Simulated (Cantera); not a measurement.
Source: NASA polynomial tables (part measured, part estimated), evaluated in Cantera. Values are per mole of reaction as written; species without (g) are pure solids or liquids, kept so even where they would boil at 1 bar.

2 NF₃(g) + 3 Mg(g) → 2 N(g) + 3 MgF₂

```tsv
T (K)	ΔH° (kJ)	ΔS° (J/K)	ΔG° (kJ)	log10 K
700	-2581.2	-438.1	-2274.5	169.72
725	(withheld)	(withheld)	(withheld)	(withheld)
750	-2578.2	-433.9	-2252.7	156.89
775	-2576.7	-432.0	-2241.9	151.10
800	(withheld)	(withheld)	(withheld)	(withheld)
825	(withheld)	(withheld)	(withheld)	(withheld)
850	-2572.2	-426.4	-2209.7	135.79
875	-2570.7	-424.7	-2199.1	131.28
```

**Question.** Fill in the missing entries.

**Answer.** 
- 725, ΔH° (kJ): -2579.7
- 725, ΔS° (J/K): -436.0
- 725, ΔG° (kJ): -2263.6
- 725, log10 K: 163.08
- 800, ΔH° (kJ): -2575.2
- 800, ΔS° (J/K): -430.1
- 800, ΔG° (kJ): -2231.1
- 800, log10 K: 145.68
- 825, ΔH° (kJ): -2573.7
- 825, ΔS° (J/K): -428.2
- 825, ΔG° (kJ): -2220.4
- 825, log10 K: 140.58
